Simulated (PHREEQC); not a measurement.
PHREEQC input (ion-association model, wateq4f.dat):

```
SOLUTION_MASTER_SPECIES
  Tma  Tma+  0  Tma  74.145  # tetramethylammonium, taken as a free cation
SOLUTION_SPECIES
  Tma+ = Tma+
    -log_k 0
    -gamma 4.0 0
SOLUTION 1
  temp 91
  units mol/kgw
  pH 7 charge
  Tma 0.00013
  S(6) 0.00011
  K 0.00022
  B 0.0016
END
```

Output (species under 1e-10 mol/kgw left out):

```
Initial solution 1.

-----------------------------Solution composition------------------------------

	Elements           Molality       Moles

	B                 1.600e-03   1.600e-03
	K                 2.200e-04   2.200e-04
	S(6)              1.100e-04   1.100e-04
	Tma               1.300e-04   1.300e-04

----------------------------Description of solution----------------------------

                                       pH  =   7.673      Charge balance
                                       pe  =   4.000
                        Activity of water  =   1.000
                 Ionic strength (mol/kgw)  =   4.592e-04
                       Mass of water (kg)  =   1.000e+00
                 Total alkalinity (eq/kg)  =   1.300e-04
                       Temperature (°C)  =  91.00
                  Electrical balance (eq)  =  -1.166e-15
 Percent error, 100*(Cat-|An|)/(Cat+|An|)  =  -0.00
                               Iterations  =   7
                                  Total H  = 1.110171e+02
                                  Total O  = 5.551148e+01

----------------------------Distribution of species----------------------------

                                               Log       Log       Log    mole V
   Species          Molality    Activity  Molality  Activity     Gamma  cm³/mol

   OH-             1.871e-05   1.819e-05    -4.728    -4.740    -0.012     (0)
   H+              2.182e-08   2.123e-08    -7.661    -7.673    -0.012      0.00
   H2O             5.551e+01   1.000e+00     1.744    -0.000     0.000     18.68
B             1.600e-03
   H3BO3           1.489e-03   1.489e-03    -2.827    -2.827     0.000     (0)
   H2BO3-          1.113e-04   1.082e-04    -3.953    -3.966    -0.012     (0)
K             2.200e-04
   K+              2.196e-04   2.135e-04    -3.658    -3.671    -0.012     (0)
   KSO4-           3.882e-07   3.775e-07    -6.411    -6.423    -0.012     (0)
S(6)          1.100e-04
   SO4-2           1.096e-04   9.802e-05    -3.960    -4.009    -0.049     (0)
   KSO4-           3.882e-07   3.775e-07    -6.411    -6.423    -0.012     (0)
   HSO4-           1.173e-09   1.141e-09    -8.931    -8.943    -0.012     (0)
Tma           1.300e-04
   Tma+            1.300e-04   1.264e-04    -3.886    -3.898    -0.012     (0)

------------------------------Saturation indices-------------------------------

  Phase               SI** log IAP   log K(364 K,   1 atm)

  H2(g)           -23.35    -26.73   -3.38  H2
  H2O(g)           -0.11     -0.00    0.11  H2O
  O2(g)           -18.37    -21.48   -3.11  O2

**For a gas, SI = log10(fugacity). Fugacity = pressure * phi / 1 atm.
  For ideal gases, phi = 1.
```

Precipitation was switched off in this run. (CH3)4N+ isn't in the database: it is added as a free cation with an ion size of 4 Å. At this temperature some constants are extrapolated from 25 °C, and those without enthalpy data are left unchanged. Rows of some solids may be left out of the saturation table. The pe isn't typed and stays at its default of 4, so the indices of metals, sulfur and redox gases mean little. Solids whose constants lack an enthalpy keep their 25 °C log K in the table.
